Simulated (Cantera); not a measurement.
An adiabatic, constant-volume homogeneous reactor starts with C2H4 : O2 : N2 = 1 : 6.12 : 23 (molar parts), equivalence ratio 0.49, at 1100 K and 1.00 bar. Integrator tolerance rtol = 1e-08.

Computed with Cantera and GRI-Mech 3.0 (53 species, 325 reactions). GRI-Mech 3.0 was tuned for natural gas; its chemistry of ethylene as a main component is partial and can be far from experiment.

Q: What does this change do: initial temperature 1100 to 1725 K?

A: 
| quantity | before | after |
|---|---|---|
| time of steepest temperature rise | 4.42 ms | 18.7 µs |
| temperature at 0.100 s | 2442 K | 2743 K |
| equilibrium temperature | 2442 K | 2743 K |
| x(C2H4) at 0.100 s | <1e-12 (gas-phase equilibrium <1e-12) | <1e-12 (gas-phase equilibrium <1e-12) |
| x(O2) at 0.100 s | 0.0957 (gas-phase equilibrium 0.0957) | 0.0913 (gas-phase equilibrium 0.0913) |
| x(NO2) at 0.100 s | 1.31e-5 (gas-phase equilibrium 1.31e-5) | 1.29e-5 (gas-phase equilibrium 1.29e-5) |
| x(H2) at 0.100 s | 0.000603 (gas-phase equilibrium 0.000603) | 0.00244 (gas-phase equilibrium 0.00244) |
| x(C2H) at 0.100 s | <1e-12 (gas-phase equilibrium <1e-12) | <1e-12 (gas-phase equilibrium <1e-12) |
